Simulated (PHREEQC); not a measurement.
Predominance of Ag at 25 °C: total Ag 3e-07 mol/kgw, S(6) 0.00064, F 0.056, in an inert sodium salt; pH is set by adding NaOH or an inert acid, and the ionic strength runs from 0.17 to 0.31 mol/kgw over the map. No CO2 enters from the air. The second axis is pe, inside the stability field of water, with full redox equilibrium. Only these solids could form: Ag2O, Ag2SO4, Acanthite, AgMetal.  Each point names the form that holds most of the Ag.

Computed with PHREEQC (ion-association model, wateq4f.dat).

Task: At pe = -6, how does the predominant form change with pH (grid from 7 to 13, step 1)?

Result: Acanthite (solid) at pH 7 to 9; AgMetal (solid) at pH 10 to 13.

Phases and species missing from the database can't appear, and slow reactions may keep a real system off this map.
